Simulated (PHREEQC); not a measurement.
Part of a PHREEQC output (ion-association model, wateq4f.dat) (species under 1e-09 mol/kgw left out):

```
Initial solution 1.

-----------------------------Solution composition------------------------------

	Elements           Molality       Moles

	Cl                3.300e-03   3.300e-03
	Cu(2)             4.300e-03   4.300e-03
	Fe(3)             1.100e-03   1.100e-03
	N(5)              1.350e-02   1.350e-02

----------------------------Description of solution----------------------------

                                       pH  =   2.326      Charge balance
                                       pe  =   4.000
                        Activity of water  =   1.000
                 Ionic strength (mol/kgw)  =   2.348e-02
                       Mass of water (kg)  =   1.000e+00
                 Total alkalinity (eq/kg)  =  -7.100e-03
                       Temperature (°C)  =  20.00
                  Electrical balance (eq)  =  -4.073e-16
 Percent error, 100*(Cat-|An|)/(Cat+|An|)  =  -0.00
                               Iterations  =  11
                                  Total H  = 1.110182e+02
                                  Total O  = 5.554716e+01

----------------------------Distribution of species----------------------------

                                               Log       Log       Log    mole V
   Species          Molality    Activity  Molality  Activity     Gamma  cm³/mol

   H+              5.343e-03   4.725e-03    -2.272    -2.326    -0.053      0.00
   H2O             5.551e+01   9.995e-01     1.744    -0.000     0.000     18.05
Cl            3.300e-03
   Cl-             3.255e-03   2.799e-03    -2.487    -2.553    -0.066     (0)
   FeCl+2          2.712e-05   1.533e-05    -4.567    -4.815    -0.248     (0)
   CuCl+           1.687e-05   1.454e-05    -4.773    -4.838    -0.065     (0)
   FeCl2+          2.607e-07   2.252e-07    -6.584    -6.647    -0.064     (0)
   CuCl2           2.057e-08   2.068e-08    -7.687    -7.684     0.002     (0)
Cu(2)         4.300e-03
   Cu+2            4.283e-03   2.475e-03    -2.368    -2.606    -0.238     (0)
   CuCl+           1.687e-05   1.454e-05    -4.773    -4.838    -0.065     (0)
   CuCl2           2.057e-08   2.068e-08    -7.687    -7.684     0.002     (0)
   CuOH+           6.073e-09   5.235e-09    -8.217    -8.281    -0.065     (0)
Fe(3)         1.100e-03
   Fe+3            6.438e-04   2.130e-04    -3.191    -3.672    -0.480     (0)
   FeOH+2          3.815e-04   2.156e-04    -3.418    -3.666    -0.248     (0)
   FeCl+2          2.712e-05   1.533e-05    -4.567    -4.815    -0.248     (0)
   Fe2(OH)2+4      1.610e-05   1.544e-06    -4.793    -5.811    -1.018     (0)
   Fe(OH)2+        1.433e-05   1.245e-05    -4.844    -4.905    -0.061     (0)
   FeCl2+          2.607e-07   2.252e-07    -6.584    -6.647    -0.064     (0)
   Fe3(OH)4+5      2.505e-07   6.424e-09    -6.601    -8.192    -1.591     (0)
N(5)          1.350e-02
   NO3-            1.350e-02   1.156e-02    -1.870    -1.937    -0.067     (0)

------------------------------Saturation indices-------------------------------

  Phase               SI** log IAP   log K(293 K,   1 atm)

  Atacamite        -8.36     -0.79    7.57  Cu2(OH)3Cl
  Cu(OH)2          -6.79      2.04    8.83  Cu(OH)2
  Cu2(OH)3NO3      -9.63     -0.17    9.46  Cu2(OH)3NO3
  Fe(OH)2.7Cl.3     4.88      1.84   -3.04  Fe(OH)2.7Cl0.3
  Fe(OH)3(a)       -1.59      3.30    4.89  Fe(OH)3
  Goethite          4.12      3.30   -0.82  FeOOH
  H2(g)           -12.65    -15.78   -3.13  H2
  H2O(g)           -1.64     -0.00    1.64  H2O
  Hematite         10.23      6.61   -3.62  Fe2O3
  Maghemite         0.22      6.61    6.39  Fe2O3
  Melanothallite  -11.60     -7.71    3.88  CuCl2
  O2(g)           -59.61    -62.46   -2.85  O2
  Tenorite         -5.77      2.04    7.81  CuO

**For a gas, SI = log10(fugacity). Fugacity = pressure * phi / 1 atm.
  For ideal gases, phi = 1.
```

Q: What share of the Fe does its main species hold, and what mean charge does dissolved Fe carry?

A: Fe+3 holds 59 % of the Fe; over all its species the charge per Fe is 2.57.

Precipitation was switched off in this run. Examples of supersaturated solids here: Hematite (slow to form), Goethite (slow to form). Others may be too. Complexes and solids missing from the database can't appear. Rows of some solids may be left out of the saturation table. The pe isn't typed and stays at its default of 4, so the indices of metals, sulfur and redox gases mean little.
